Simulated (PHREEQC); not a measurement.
PHREEQC input (ion-association model, phreeqc.dat):

```
SOLUTION 1
  temp 68
  units mol/kgw
  pH 7 charge
  S(6) 0.00426
  Fe(2) 0.0036
  Cl 0.38011
  Zn 0.19
  Na 0.00132
END
```

Output (species under 1e-10 mol/kgw left out):

```
Initial solution 1.

-----------------------------Solution composition------------------------------

	Elements           Molality       Moles

	Cl                3.801e-01   3.801e-01
	Fe(2)             3.600e-03   3.600e-03
	Na                1.320e-03   1.320e-03
	S(6)              4.260e-03   4.260e-03
	Zn                1.900e-01   1.900e-01

----------------------------Description of solution----------------------------

                                       pH  =   4.095      Charge balance
                                       pe  =   4.000
    Specific Conductance (µS/cm,  68°C)  = 43703
                        Density (g/cm³)  =   1.00094
                               Volume (L)  =   1.02558
                        Activity of water  =   0.992
                 Ionic strength (mol/kgw)  =   3.800e-01
                       Mass of water (kg)  =   1.000e+00
                 Total alkalinity (eq/kg)  =  -1.100e-04
                       Temperature (°C)  =  68.00
                  Electrical balance (eq)  =   1.738e-18
 Percent error, 100*(Cat-|An|)/(Cat+|An|)  =   0.00
                               Iterations  =  12
                                  Total H  = 1.110126e+02
                                  Total O  = 5.552326e+01

----------------------------Distribution of species----------------------------

                                               Log       Log       Log    mole V
   Species          Molality    Activity  Molality  Activity     Gamma  cm³/mol

   H+              1.057e-04   8.029e-05    -3.976    -4.095    -0.120      0.00
   OH-             2.856e-09   1.808e-09    -8.544    -8.743    -0.199     -2.93
   H2O             5.551e+01   9.921e-01     1.744    -0.003     0.000     18.40
Cl            3.801e-01
   Cl-             2.668e-01   1.726e-01    -0.574    -0.763    -0.189     18.60
   ZnCl+           7.662e-02   4.977e-02    -1.116    -1.303    -0.187     10.42
   ZnCl2           9.587e-03   1.046e-02    -2.018    -1.980     0.038     49.99
   ZnCl3-          3.908e-03   2.539e-03    -2.408    -2.595    -0.187     16.69
   ZnCl4-2         1.393e-03   2.958e-04    -2.856    -3.529    -0.673    152.48
   FeCl+           2.659e-04   1.889e-04    -3.575    -3.724    -0.149     (0)
   ZnOHCl          1.322e-06   1.443e-06    -5.879    -5.841     0.038     (0)
Fe(2)         3.600e-03
   Fe+2            3.236e-03   7.927e-04    -2.490    -3.101    -0.611    -19.14
   FeCl+           2.659e-04   1.889e-04    -3.575    -3.724    -0.149     (0)
   FeSO4           9.807e-05   1.070e-04    -4.008    -3.970     0.038     -8.91
   FeHSO4+         1.170e-07   8.313e-08    -6.932    -7.080    -0.149     (0)
   FeOH+           7.565e-08   5.135e-08    -7.121    -7.289    -0.168     (0)
Na            1.320e-03
   Na+             1.317e-03   9.226e-04    -2.880    -3.035    -0.154      0.53
   NaSO4-          3.252e-06   2.241e-06    -5.488    -5.649    -0.162     16.87
S(6)          4.260e-03
   ZnSO4           2.238e-03   2.443e-03    -2.650    -2.612     0.038     17.45
   SO4-2           1.863e-03   3.820e-04    -2.730    -3.418    -0.688     19.05
   FeSO4           9.807e-05   1.070e-04    -4.008    -3.970     0.038     -8.91
   Zn(SO4)2-2      2.231e-05   5.680e-06    -4.652    -5.246    -0.594     11.60
   HSO4-           1.228e-05   8.723e-06    -4.911    -5.059    -0.149     42.16
   NaSO4-          3.252e-06   2.241e-06    -5.488    -5.649    -0.162     16.87
   FeHSO4+         1.170e-07   8.313e-08    -6.932    -7.080    -0.149     (0)
Zn            1.900e-01
   Zn+2            9.623e-02   2.043e-02    -1.017    -1.690    -0.673    -26.18
   ZnCl+           7.662e-02   4.977e-02    -1.116    -1.303    -0.187     10.42
   ZnCl2           9.587e-03   1.046e-02    -2.018    -1.980     0.038     49.99
   ZnCl3-          3.908e-03   2.539e-03    -2.408    -2.595    -0.187     16.69
   ZnSO4           2.238e-03   2.443e-03    -2.650    -2.612     0.038     17.45
   ZnCl4-2         1.393e-03   2.958e-04    -2.856    -3.529    -0.673    152.48
   Zn(SO4)2-2      2.231e-05   5.680e-06    -4.652    -5.246    -0.594     11.60
   ZnOH+           6.740e-06   4.788e-06    -5.171    -5.320    -0.149     (0)
   ZnOHCl          1.322e-06   1.443e-06    -5.879    -5.841     0.038     (0)

------------------------------Saturation indices-------------------------------

  Phase               SI** log IAP   log K(341 K,   1 atm)

  H2(g)           -16.37    -19.50   -3.14  H2
  H2O(g)           -0.56     -0.00    0.55  H2O
  Halite           -5.40     -3.80    1.60  NaCl
  Melanterite      -4.73     -6.54   -1.82  FeSO4:7H2O
  O2(g)           -38.17    -41.25   -3.08  O2
  Zn(OH)2(e)       -5.01      6.49   11.50  Zn(OH)2

**For a gas, SI = log10(fugacity). Fugacity = pressure * phi / 1 atm.
  For ideal gases, phi = 1.
```

No solid was allowed to form. Away from 25 °C the constants follow the database's enthalpies or fits; those with neither stay at their 25 °C values. Rows of some solids may be left out of the saturation table. The pe isn't typed and stays at its default of 4, so the indices of metals, sulfur and redox gases mean little. The printed conductance leaves out ions that have no diffusion coefficient in the database. Solids whose constants lack an enthalpy keep their 25 °C log K in the table.
